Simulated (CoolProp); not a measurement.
A single-stage vapour-compression cycle with diethyl ether: evaporating at 315.15 K (dew point), condensing at 382.15 K (bubble point), superheat 2 K, subcooling 0 K, compressor efficiency 0.7, no pressure losses. Each further row changes one setting.

Model: reference Helmholtz-energy equation of state, Thol 2014, in CoolProp.

```csv
case,cooling COP,pressure ratio,discharge temperature (K),refrigerating effect (kJ/kg),volumetric capacity (kJ/m³)
as stated,2.15,6.08,382.2,184,720
evaporating temperature 320.15 K,2.45,5.16,382.2,192,…
condensing temperature 377.15 K,2.45,…,377.1,198,773
subcooling 5 K,2.31,6.08,382.2,198,773
superheat 12 K,2.24,6.08,…,…,761
compressor efficiency 0.6,…,6.08,384.3,184,720
```

Problem. Fill in the missing entries.

Solution. 
- evaporating temperature 320.15 K, volumetric capacity (kJ/m³): 876
- condensing temperature 377.15 K, pressure ratio: 5.45
- superheat 12 K, discharge temperature (K): 388.2
- superheat 12 K, refrigerating effect (kJ/kg): 202
- compressor efficiency 0.6, cooling COP: 1.84

The compression ends wet for: as stated; evaporating temperature 320.15 K; condensing temperature 377.15 K; subcooling 5 K.
